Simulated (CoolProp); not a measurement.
A single-stage vapour-compression cycle with the fluid: evaporating at 216.15 K (dew point), condensing at 255.15 K (bubble point), superheat 8 K, subcooling 0 K, compressor efficiency 0.8, no pressure losses. The same conditions are run with several fluids, on thermodynamics alone (safety and materials aside).

The numbers come from the reference Helmholtz-energy equation of state of each fluid (R134a: Tillner-Roth 1994; R1123: Akasaka 2020; CH3F (R41): Lemmon 2006; vinyl chloride: Thol 2022; chlorine: Thol 2021; nitrous oxide: Lemmon 2006) in CoolProp.

Problem. Rank R134a, R1123, CH3F (R41), vinyl chloride, chlorine, nitrous oxide by cooling COP, highest first.

Solution. R134a (3.81), vinyl chloride (3.77), R1123 (3.68), chlorine (3.63), CH3F (R41) (3.54), nitrous oxide (3.46)

| fluid | pressure ratio | discharge temperature (K) | refrigerating effect (kJ/kg) | volumetric capacity (kJ/m³) |
|---|---|---|---|---|
| R134a | 7.50 | 293.2 | 193 | 206 |
| R1123 | 4.91 | 292.6 | 176 | 1010 |
| CH3F (R41) | 4.19 | 328.9 | 380 | 2150 |
| vinyl chloride | 7.56 | 334.5 | 338 | 129 |
| chlorine | 6.00 | 379.3 | 267 | 333 |
| nitrous oxide | 3.91 | 324.3 | 270 | 3350 |
